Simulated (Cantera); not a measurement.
Source: NASA polynomial tables (part measured, part estimated), evaluated in Cantera. Values are per mole of reaction as written; species without (g) are pure solids or liquids, kept so even where they would boil at 1 bar. NbO: taken at fixed stoichiometry.

2 Nb + 5 NO(g) ⇌ Nb2O5 + 5 N(g), with ΔH° = 7.6 kJ and ΔS° = -222.5 J/K at 300 K.

Task: How far is the shortcut ΔG° ≈ ΔH°(300 K) − T·ΔS°(300 K) from the full temperature-dependent value at 2300, 2350, 2400, 2450, 2500, 2550 K?

Result: 
| T (K) | shortcut (kJ) | full (kJ) | difference (kJ) | difference in log10 K | condensed phases |
|---|---|---|---|---|---|
| 2300 | 519.4 | 349.6 | 169.7 | -3.86 | Nb(s), Nb2O5(l) |
| 2350 | 530.5 | 352.1 | 178.4 | -3.97 | Nb(s), Nb2O5(l) |
| 2400 | 541.6 | 354.4 | 187.2 | -4.07 | Nb(s), Nb2O5(l) |
| 2450 | 552.8 | 356.7 | 196.1 | -4.18 | Nb(s), Nb2O5(l) |
| 2500 | 563.9 | 358.8 | 205.1 | -4.28 | Nb(s), Nb2O5(l) |
| 2550 | 575.0 | 360.9 | 214.1 | -4.39 | Nb(s), Nb2O5(l) |
The shortcut ignores heat capacities and the phase changes listed.
